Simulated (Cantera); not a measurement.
Cantera with NASA thermochemical tables; ideal gases at 1 bar, condensed phases pure. Values are per mole of reaction as written; species without (g) are pure solids or liquids, kept so even where they would boil at 1 bar. The tables' values for BOCl are old estimates.

**Question.** Between 1500 and 2200 K, where is each reaction favourable under standard conditions?
- 2 HCl(g) + O₃(g) + 2 B ⇌ H₂O(g) + 2 BOCl(g)

**Answer.** 
- 2 HCl(g) + O₃(g) + 2 B ⇌ H₂O(g) + 2 BOCl(g): ΔG° is -883 kJ at 1500 K and -899 kJ at 2200 K; it stays negative (K > 1). ΔH° is -859 kJ and ΔS° 19 J/K at 2200 K.
